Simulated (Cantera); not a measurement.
**Stirred combustor or abatement burner**

A perfectly stirred reactor is fed with 6.70 % C2H6, 19.6 % O2, 73.7 % N2, equivalence ratio 1.2, at 0.250 bar; it is adiabatic with a 450 K inlet, and is followed from long to short residence time, starting on the burning branch (τ in s: 0.064, 0.019, 0.0058, 0.0017, 0.00053, 0.00016, 4.8e-05, 1.4e-05, 4.3e-06).

Computed with Cantera and GRI-Mech 3.0 (53 species, 325 reactions).

```csv
τ (s),T (K),x C2H6,x O2,x CO,x NO,x C2H4,x CH2CO,x HCO
0.064,2177,8.75e-7,0.00295,0.0550,0.000585,9.38e-7,2.40e-7,1.96e-7
0.019,2124,2.65e-6,0.00462,0.0563,0.000398,2.19e-6,6.90e-7,5.80e-7
0.0058,2071,7.98e-6,0.00642,0.0577,0.000256,5.16e-6,1.96e-6,1.75e-6
0.0017,2025,2.67e-5,0.00857,0.0598,0.000174,1.47e-5,6.17e-6,5.73e-6
0.00053,1976,9.78e-5,0.0130,0.0650,0.000119,5.26e-5,2.18e-5,1.88e-5
0.00016,450,0.0670,0.196,<1e-12,<1e-12,<1e-12,<1e-12,<1e-12
4.8e-5,450,0.0670,0.196,<1e-12,<1e-12,<1e-12,<1e-12,<1e-12
1.4e-5,450,0.0670,0.196,<1e-12,<1e-12,<1e-12,<1e-12,<1e-12
4.3e-6,450,0.0670,0.196,<1e-12,<1e-12,<1e-12,<1e-12,<1e-12
```
x: mole fraction; the columns are a selection and need not sum to one.
